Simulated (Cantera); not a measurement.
An adiabatic, constant-volume homogeneous reactor starts with C2H4 : O2 : N2 = 1 : 4.35 : 16.3 (molar parts), equivalence ratio 0.69, at 1025 K and 500000 Pa.

Detailed kinetics in Cantera: GRI-Mech 3.0 (53 species, 325 reactions). GRI-Mech 3.0 was tuned for natural gas; its chemistry of ethylene as a main component is partial and can be far from experiment.

Q: Predict: time of steepest temperature rise; temperature at 0.100 s; equilibrium temperature; x(O2) at 0.100 s; x(H2O) at 0.100 s; x(HO2) at 0.100 s.

A: time of steepest temperature rise: 74.9 ms
temperature at 0.100 s: 2755 K
equilibrium temperature: 2755 K
x(O2) at 0.100 s: 0.0558 (gas-phase equilibrium 0.0558)
x(H2O) at 0.100 s: 0.0840 (gas-phase equilibrium 0.0840)
x(HO2) at 0.100 s: 1.70e-5 (gas-phase equilibrium 1.70e-5)
